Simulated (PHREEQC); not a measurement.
Part of a PHREEQC output (ion-association model, wateq4f.dat) (species under 1e-09 mol/kgw left out):

```
Initial solution 1.

-----------------------------Solution composition------------------------------

	Elements           Molality       Moles

	Br                3.960e-04   3.960e-04
	Ca                2.210e-02   2.210e-02
	Cl                1.060e-02   1.060e-02
	Cu(2)             1.610e-05   1.610e-05
	K                 2.880e-03   2.880e-03
	Mg                5.620e-03   5.620e-03
	Na                1.490e-02   1.490e-02
	S(6)              4.250e-02   4.250e-02

----------------------------Description of solution----------------------------

                                       pH  =   1.910
                                       pe  =  12.000
                        Activity of water  =   0.998
                 Ionic strength (mol/kgw)  =   1.017e-01
                       Mass of water (kg)  =   1.000e+00
                 Total alkalinity (eq/kg)  =  -2.698e-02
                       Temperature (°C)  =  25.00
                  Electrical balance (eq)  =   4.241e-03
 Percent error, 100*(Cat-|An|)/(Cat+|An|)  =   3.27
                               Iterations  =   6
                                  Total H  = 1.110394e+02
                                  Total O  = 5.567622e+01

----------------------------Distribution of species----------------------------

                                               Log       Log       Log    mole V
   Species          Molality    Activity  Molality  Activity     Gamma  cm³/mol

   H+              1.492e-02   1.230e-02    -1.826    -1.910    -0.084      0.00
   H2O             5.551e+01   9.983e-01     1.744    -0.001     0.000     18.07
Br            3.960e-04
   Br-             3.960e-04   3.090e-04    -3.402    -3.510    -0.108     (0)
Ca            2.210e-02
   Ca+2            1.373e-02   5.338e-03    -1.862    -2.273    -0.410     (0)
   CaSO4           7.649e-03   7.831e-03    -2.116    -2.106     0.010     (0)
   CaHSO4+         7.233e-04   5.644e-04    -3.141    -3.248    -0.108     (0)
Cl            1.060e-02
   Cl-             1.060e-02   8.087e-03    -1.975    -2.092    -0.117     (0)
   CuCl+           1.140e-07   8.753e-08    -6.943    -7.058    -0.115     (0)
Cu(2)         1.610e-05
   Cu+2            1.009e-05   4.021e-06    -4.996    -5.396    -0.400     (0)
   CuSO4           5.896e-06   6.036e-06    -5.229    -5.219     0.010     (0)
   CuCl+           1.140e-07   8.753e-08    -6.943    -7.058    -0.115     (0)
K             2.880e-03
   K+              2.743e-03   2.093e-03    -2.562    -2.679    -0.117     (0)
   KSO4-           1.373e-04   1.081e-04    -3.862    -3.966    -0.104     (0)
Mg            5.620e-03
   Mg+2            3.341e-03   1.354e-03    -2.476    -2.869    -0.392     (0)
   MgSO4           2.279e-03   2.333e-03    -2.642    -2.632     0.010     (0)
Na            1.490e-02
   Na+             1.437e-02   1.124e-02    -1.842    -1.949    -0.107     (0)
   NaSO4-          5.259e-04   4.140e-04    -3.279    -3.383    -0.104     (0)
S(6)          4.250e-02
   SO4-2           1.984e-02   7.352e-03    -1.703    -2.134    -0.431     (0)
   HSO4-           1.134e-02   8.794e-03    -1.945    -2.056    -0.111     (0)
   CaSO4           7.649e-03   7.831e-03    -2.116    -2.106     0.010     (0)
   MgSO4           2.279e-03   2.333e-03    -2.642    -2.632     0.010     (0)
   CaHSO4+         7.233e-04   5.644e-04    -3.141    -3.248    -0.108     (0)
   NaSO4-          5.259e-04   4.140e-04    -3.279    -3.383    -0.104     (0)
   KSO4-           1.373e-04   1.081e-04    -3.862    -3.966    -0.104     (0)
   CuSO4           5.896e-06   6.036e-06    -5.229    -5.219     0.010     (0)

------------------------------Saturation indices-------------------------------

  Phase               SI** log IAP   log K(298 K,   1 atm)

  Antlerite       -18.97    -10.68    8.29  Cu3(OH)4SO4
  Atacamite       -14.50     -7.16    7.34  Cu2(OH)3Cl
  Brochantite     -27.60    -12.26   15.34  Cu4(OH)6SO4
  Brucite         -15.89      0.95   16.84  Mg(OH)2
  Chalcanthite     -4.89     -7.53   -2.64  CuSO4:5H2O
  Cu(OH)2         -10.22     -1.58    8.64  Cu(OH)2
  CuOCuSO4        -20.64     -9.11   11.53  CuO:CuSO4
  CuSO4           -10.54     -7.53    3.01  CuSO4
  Epsomite         -2.87     -5.01   -2.14  MgSO4:7H2O
  Gypsum            0.17     -4.41   -4.58  CaSO4:2H2O
  H2(g)           -27.82    -30.97   -3.15  H2
  H2O(g)           -1.51     -0.00    1.51  H2O
  Halite           -5.62     -4.04    1.58  NaCl
  Langite         -29.05    -12.26   16.79  Cu4(OH)6SO4:H2O
  Melanothallite  -13.31     -9.58    3.73  CuCl2
  Mirabilite       -4.93     -6.04   -1.11  Na2SO4:10H2O
  O2(g)           -27.55    -30.44   -2.89  O2
  Portlandite     -21.25      1.55   22.80  Ca(OH)2
  Tenorite         -9.20     -1.58    7.62  CuO
  Thenardite       -5.85     -6.03   -0.18  Na2SO4

**For a gas, SI = log10(fugacity). Fugacity = pressure * phi / 1 atm.
  For ideal gases, phi = 1.
```

### Question
What share of the Mg does its main species hold, and what mean charge does dissolved Mg carry?

### Answer
Mg+2 holds 59 % of the Mg; over all its species the charge per Mg is 1.19.

No solid was allowed to form. Examples of supersaturated solids here: Gypsum. Others may be too. Rows of some solids may be left out of the saturation table.
